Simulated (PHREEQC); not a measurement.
Part of a PHREEQC output (ion-association model, phreeqc.dat) (species under 1e-09 mol/kgw left out):

```
Initial solution 1.

-----------------------------Solution composition------------------------------

	Elements           Molality       Moles

	B                 7.600e-04   7.600e-04
	Cu(2)             4.510e-02   4.510e-02
	N(5)              9.020e-02   9.020e-02
	S(6)              9.700e-05   9.700e-05

----------------------------Description of solution----------------------------

                                       pH  =   3.794      Charge balance
                                       pe  =   4.000
    Specific Conductance (µS/cm,  25°C)  = 8601
                        Density (g/cm³)  =   1.00398
                               Volume (L)  =   1.00452
                        Activity of water  =   0.998
                 Ionic strength (mol/kgw)  =   1.354e-01
                       Mass of water (kg)  =   1.000e+00
                 Total alkalinity (eq/kg)  =  -1.940e-04
                       Temperature (°C)  =  25.00
                  Electrical balance (eq)  =   1.405e-13
 Percent error, 100*(Cat-|An|)/(Cat+|An|)  =   0.00
                               Iterations  =   9
                                  Total H  = 1.110149e+02
                                  Total O  = 5.577949e+01

----------------------------Distribution of species----------------------------

                                               Log       Log       Log    mole V
   Species          Molality    Activity  Molality  Activity     Gamma  cm³/mol

   H+              1.978e-04   1.608e-04    -3.704    -3.794    -0.090      0.00
   H2O             5.551e+01   9.977e-01     1.744    -0.001     0.000     18.07
B             7.600e-04
   H3BO3           7.600e-04   7.841e-04    -3.119    -3.106     0.014     39.23
   H2BO3-          3.669e-09   2.806e-09    -8.435    -8.552    -0.116     (0)
Cu(2)         4.510e-02
   Cu+2            4.505e-02   1.654e-02    -1.346    -1.781    -0.435    -25.87
   CuSO4           5.066e-05   5.227e-05    -4.295    -4.282     0.014     13.09
   CuOH+           1.373e-06   1.026e-06    -5.862    -5.989    -0.127     (0)
   Cu2(OH)2+2      1.347e-06   4.608e-07    -5.871    -6.336    -0.466     (0)
   Cu(OH)2         1.289e-08   1.330e-08    -7.890    -7.876     0.014     (0)
N(5)          9.020e-02
   NO3-            9.020e-02   6.569e-02    -1.045    -1.183    -0.138     29.82
S(6)          9.700e-05
   CuSO4           5.066e-05   5.227e-05    -4.295    -4.282     0.014     13.09
   SO4-2           4.602e-05   1.548e-05    -4.337    -4.810    -0.473     15.78
   HSO4-           3.164e-07   2.420e-07    -6.500    -6.616    -0.116     40.58

------------------------------Saturation indices-------------------------------

  Phase               SI** log IAP   log K(298 K,   1 atm)

  H2(g)           -15.64    -18.74   -3.10  H2
  H2O(g)           -1.50     -0.00    1.50  H2O
  O2(g)           -52.01    -54.91   -2.89  O2

**For a gas, SI = log10(fugacity). Fugacity = pressure * phi / 1 atm.
  For ideal gases, phi = 1.
```

Question: What share of the S does its main species hold, and what mean charge does dissolved S carry?

Answer: CuSO4 holds 52 % of the S; over all its species the charge per S is -0.95.

No solid was allowed to form. Rows of some solids may be left out of the saturation table. The pe isn't typed and stays at its default of 4, so the indices of metals, sulfur and redox gases mean little.
